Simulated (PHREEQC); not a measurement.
PHREEQC input (ion-association model, phreeqc.dat):

```
SOLUTION 1
  temp 25
  units mmol/kgw
  pH 7 charge
  S(6) 39.063
  Cl 2.97
  Fe(3) 0.99
  Mn(2) 0.063
END
```

Output:

```
Initial solution 1.

-----------------------------Solution composition------------------------------

	Elements           Molality       Moles

	Cl                2.970e-03   2.970e-03
	Fe(3)             9.900e-04   9.900e-04
	Mn(2)             6.300e-05   6.300e-05
	S(6)              3.906e-02   3.906e-02

----------------------------Description of solution----------------------------

                                       pH  =   1.362      Charge balance
                                       pe  =   4.000
    Specific Conductance (µS/cm,  25°C)  = 18164
                        Density (g/cm³)  =   0.99973
                               Volume (L)  =   1.00426
                        Activity of water  =   0.998
                 Ionic strength (mol/kgw)  =   6.489e-02
                       Mass of water (kg)  =   1.000e+00
                 Total alkalinity (eq/kg)  =  -7.998e-02
                       Temperature (°C)  =  25.00
                  Electrical balance (eq)  =   3.088e-16
 Percent error, 100*(Cat-|An|)/(Cat+|An|)  =   0.00
                               Iterations  =  14
                                  Total H  = 1.110904e+02
                                  Total O  = 5.566247e+01

----------------------------Distribution of species----------------------------

                                               Log       Log       Log    mole V
   Species          Molality    Activity  Molality  Activity     Gamma  cm³/mol

   H+              5.155e-02   4.346e-02    -1.288    -1.362    -0.074      0.00
   OH-             2.930e-13   2.325e-13   -12.533   -12.634    -0.100     -3.83
   H2O             5.551e+01   9.984e-01     1.744    -0.001     0.000     18.07
Cl            2.970e-03
   Cl-             2.968e-03   2.365e-03    -2.528    -2.626    -0.099     18.28
   FeCl+2          1.717e-06   7.387e-07    -5.765    -6.132    -0.366     (0)
   MnCl+           2.411e-07   1.953e-07    -6.618    -6.709    -0.092     -2.95
   FeCl2+          9.638e-09   7.805e-09    -8.016    -8.108    -0.092     (0)
   MnCl2           1.986e-10   2.016e-10    -9.702    -9.695     0.006     85.89
   FeCl3           1.819e-12   1.846e-12   -11.740   -11.734     0.006     (0)
   MnCl3-          1.622e-13   1.314e-13   -12.790   -12.882    -0.092     43.72
Fe(3)         9.900e-04
   FeSO4+          7.024e-04   5.688e-04    -3.153    -3.245    -0.092     (0)
   FeHSO4+2        1.568e-04   6.620e-05    -3.805    -4.179    -0.374     (0)
   Fe(SO4)2-       7.745e-05   6.243e-05    -4.111    -4.205    -0.094     (0)
   Fe+3            4.804e-05   1.034e-05    -4.318    -4.985    -0.667     (0)
   FeOH+2          3.566e-06   1.534e-06    -5.448    -5.814    -0.366     (0)
   FeCl+2          1.717e-06   7.387e-07    -5.765    -6.132    -0.366     (0)
   Fe(OH)2+        1.434e-08   1.167e-08    -7.844    -7.933    -0.089     (0)
   FeCl2+          9.638e-09   7.805e-09    -8.016    -8.108    -0.092     (0)
   Fe2(OH)2+4      1.993e-09   6.332e-11    -8.701   -10.198    -1.498     (0)
   FeCl3           1.819e-12   1.846e-12   -11.740   -11.734     0.006     (0)
   Fe(OH)3         3.402e-14   3.453e-14   -13.468   -13.462     0.006     (0)
   Fe3(OH)4+5      3.380e-14   1.543e-16   -13.471   -15.811    -2.340     (0)
   Fe(OH)4-        8.889e-22   7.234e-22   -21.051   -21.141    -0.089     (0)
H(0)          2.635e-14
   H2              1.317e-14   1.337e-14   -13.880   -13.874     0.006     28.61
Mn(2)         6.300e-05
   Mn+2            4.495e-05   2.026e-05    -4.347    -4.693    -0.346    -18.52
   MnSO4           1.781e-05   1.808e-05    -4.749    -4.743     0.006     22.54
   MnCl+           2.411e-07   1.953e-07    -6.618    -6.709    -0.092     -2.95
   MnCl2           1.986e-10   2.016e-10    -9.702    -9.695     0.006     85.89
   MnCl3-          1.622e-13   1.314e-13   -12.790   -12.882    -0.092     43.72
   MnOH+           1.478e-14   1.197e-14   -13.830   -13.922    -0.092     (0)
   Mn(OH)3-        4.808e-36   3.893e-36   -35.318   -35.410    -0.092     (0)
O(0)          0.000e+00
   O2              0.000e+00   0.000e+00   -64.640   -64.634     0.006     30.40
S(6)          3.906e-02
   HSO4-           2.630e-02   2.120e-02    -1.580    -1.674    -0.094     40.48
   SO4-2           1.173e-02   5.017e-03    -1.931    -2.300    -0.369     15.35
   FeSO4+          7.024e-04   5.688e-04    -3.153    -3.245    -0.092     (0)
   FeHSO4+2        1.568e-04   6.620e-05    -3.805    -4.179    -0.374     (0)
   Fe(SO4)2-       7.745e-05   6.243e-05    -4.111    -4.205    -0.094     (0)
   MnSO4           1.781e-05   1.808e-05    -4.749    -4.743     0.006     22.54

------------------------------Saturation indices-------------------------------

  Phase               SI** log IAP   log K(298 K,   1 atm)

  Fe(OH)3(a)       -5.79     -0.90    4.89  Fe(OH)3
  Goethite          0.10     -0.90   -1.00  FeOOH
  H2(g)           -10.77    -13.87   -3.10  H2
  H2O(g)           -1.50     -0.00    1.50  H2O
  Hausmannite     -56.22      4.81   61.03  Mn3O4
  Hematite          2.21     -1.80   -4.01  Fe2O3
  Manganite       -21.95      3.39   25.34  MnOOH
  O2(g)           -61.74    -64.63   -2.89  O2
  Pyrochroite     -17.17     -1.97   15.20  Mn(OH)2
  Pyrolusite      -32.63      8.75   41.38  MnO2:H2O

**For a gas, SI = log10(fugacity). Fugacity = pressure * phi / 1 atm.
  For ideal gases, phi = 1.
```

No solid was allowed to form. Saturation is exceeded, for instance for Hematite (slow to form), Goethite (slow to form); the values hold only as long as no solid forms. Complexes and solids missing from the database can't appear. Rows of some solids may be left out of the saturation table. The pe isn't typed and stays at its default of 4, so the indices of metals, sulfur and redox gases mean little.
